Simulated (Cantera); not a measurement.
Standard-state values (1 bar) from the NASA 1993 polynomials, evaluated with Cantera. Values are per mole of reaction as written; species without (g) are pure solids or liquids, kept so even where they would boil at 1 bar.

3 H2(g) + 2 O3(g) + 6 Cs → 6 CsOH

| T (K) | ΔH° (kJ) | ΔS° (J/K) | ΔG° (kJ) | log10 K |
|---|---|---|---|---|
| 798 | ___ | ___ | ___ | ___ |
| 823 | -2668.3 | -588.4 | -2184.1 | 138.62 |
| 848 | -2665.4 | -584.9 | -2169.4 | 133.63 |
| 873 | -2662.5 | -581.5 | -2154.9 | 128.93 |
| 898 | ___ | ___ | ___ | ___ |
| 923 | -2656.8 | -575.2 | -2125.9 | 120.31 |
| 948 | -2654.0 | -572.2 | -2111.6 | 116.35 |
| 973 | -2651.3 | -569.3 | -2097.3 | 112.59 |
| 998 | ___ | ___ | ___ | ___ |
| 1023 | ___ | ___ | ___ | ___ |
| 1048 | -2643.3 | -561.4 | -2054.9 | 102.42 |

### Question
Some entries are withheld; supply them.

### Answer

- 798, ΔH° (kJ): -2671.3
- 798, ΔS° (J/K): -592.0
- 798, ΔG° (kJ): -2198.9
- 798, log10 K: 143.93
- 898, ΔH° (kJ): -2659.7
- 898, ΔS° (J/K): -578.3
- 898, ΔG° (kJ): -2140.4
- 898, log10 K: 124.50
- 998, ΔH° (kJ): -2648.6
- 998, ΔS° (J/K): -566.6
- 998, ΔG° (kJ): -2083.1
- 998, log10 K: 109.03
- 1023, ΔH° (kJ): -2645.9
- 1023, ΔS° (J/K): -563.9
- 1023, ΔG° (kJ): -2069.0
- 1023, log10 K: 105.64
